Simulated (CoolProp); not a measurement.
A single-stage vapour-compression cycle with the fluid: evaporating at 210.15 K (dew point), condensing at 279.15 K (bubble point), superheat 8 K, subcooling 5 K, compressor efficiency 0.85, no pressure losses. The same conditions are run with several fluids, on thermodynamics alone (safety and materials aside).

Computed with CoolProp (reference Helmholtz-energy equation of state of each fluid (ethane: Bücker 2006; R407C: Lemmon 2003; C2F6 (R116): Lemmon 2006; ammonia: Gao 2020; CHF3 (R23): Penoncello 2003; R507A: Lemmon 2003)). Blends and air are pseudo-pure fits.

| fluid | cooling COP | pressure ratio | discharge temperature (K) | refrigerating effect (kJ/kg) | volumetric capacity (kJ/m³) |
|---|---|---|---|---|---|
| ethane | ___ | 8.19 | 336.3 | 278 | 1660 |
| R407C | 1.73 | 30.1 | 354.7 | 178 | 196 |
| C2F6 (R116) | 1.30 | 10.1 | 290.9 | 43.6 | 758 |
| ammonia | 1.83 | 29.9 | 510.7 | 1180 | 200 |
| CHF3 (R23) | 1.67 | 10.8 | 352.3 | 136 | ___ |
| R507A | 1.89 | ___ | 315.0 | 131 | 314 |

**Question.** Some entries are withheld; supply them.

**Answer.** 
- ethane, cooling COP: 1.71
- CHF3 (R23), volumetric capacity (kJ/m³): 1530
- R507A, pressure ratio: 17.4
